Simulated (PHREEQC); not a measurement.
Part of a PHREEQC output (ion-association model, wateq4f.dat) (species under 1e-09 mol/kgw left out):

```
Initial solution 1.

-----------------------------Solution composition------------------------------

	Elements           Molality       Moles

	C(4)              3.945e-04   3.945e-04  Equilibrium with CO2(g)
	Na                4.700e-02   4.700e-02
	P                 4.700e-02   4.700e-02

----------------------------Description of solution----------------------------

                                       pH  =   4.542      Charge balance
                                       pe  =   4.000
                        Activity of water  =   0.998
                 Ionic strength (mol/kgw)  =   4.720e-02
                       Mass of water (kg)  =   1.000e+00
                 Total alkalinity (eq/kg)  =  -1.455e-10
                       Total CO2 (mol/kg)  =   3.945e-04
                       Temperature (°C)  =  20.00
                  Electrical balance (eq)  =   3.313e-10
 Percent error, 100*(Cat-|An|)/(Cat+|An|)  =   0.00
                               Iterations  =   9
                                  Total H  = 1.111064e+02
                                  Total O  = 5.569501e+01

----------------------------Distribution of species----------------------------

                                               Log       Log       Log    mole V
   Species          Molality    Activity  Molality  Activity     Gamma  cm³/mol

   H+              3.352e-05   2.873e-05    -4.475    -4.542    -0.067      0.00
   H2O             5.551e+01   9.984e-01     1.744    -0.001     0.000     18.05
C(4)          3.945e-04
   CO2             3.876e-04   3.919e-04    -3.412    -3.407     0.005     (0)
   HCO3-           6.787e-06   5.653e-06    -5.168    -5.248    -0.079     (0)
   NaHCO3          1.224e-07   1.237e-07    -6.912    -6.908     0.005     (0)
Na            4.700e-02
   Na+             4.699e-02   3.891e-02    -1.328    -1.410    -0.082     (0)
   NaHPO4-         7.437e-06   6.195e-06    -5.129    -5.208    -0.079     (0)
   NaHCO3          1.224e-07   1.237e-07    -6.912    -6.908     0.005     (0)
P             4.700e-02
   H2PO4-          4.667e-02   3.887e-02    -1.331    -1.410    -0.079     (0)
   HPO4-2          1.722e-04   8.166e-05    -3.764    -4.088    -0.324     (0)
   H3PO4           1.531e-04   1.547e-04    -3.815    -3.810     0.005     (0)
   NaHPO4-         7.437e-06   6.195e-06    -5.129    -5.208    -0.079     (0)

------------------------------Saturation indices-------------------------------

  Phase               SI** log IAP   log K(293 K,   1 atm)

  CO2(g)           -2.00     -3.41   -1.41  CO2
  H2(g)           -17.08    -20.21   -3.13  H2
  H2O(g)           -1.64     -0.00    1.64  H2O
  Nahcolite        -6.06     -6.66   -0.59  NaHCO3
  Natron          -12.40    -13.91   -1.51  Na2CO3:10H2O
  O2(g)           -50.75    -53.60   -2.85  O2
  Thermonatrite   -14.06    -13.90    0.16  Na2CO3:H2O
  Trona           -19.99    -20.56   -0.57  NaHCO3:Na2CO3:2H2O

**For a gas, SI = log10(fugacity). Fugacity = pressure * phi / 1 atm.
  For ideal gases, phi = 1.
```

Task: What share of the C does its main species hold, and what mean charge does dissolved C carry?

Result: CO2 holds 98 % of the C; over all its species the charge per C is -0.02.

Precipitation was switched off in this run. Complexes and solids missing from the database can't appear. H3PO4, which wateq4f.dat lacks, is added to it with the constant of phreeqc.dat. Rows of some solids may be left out of the saturation table. The pe isn't typed and stays at its default of 4, so the indices of metals, sulfur and redox gases mean little.
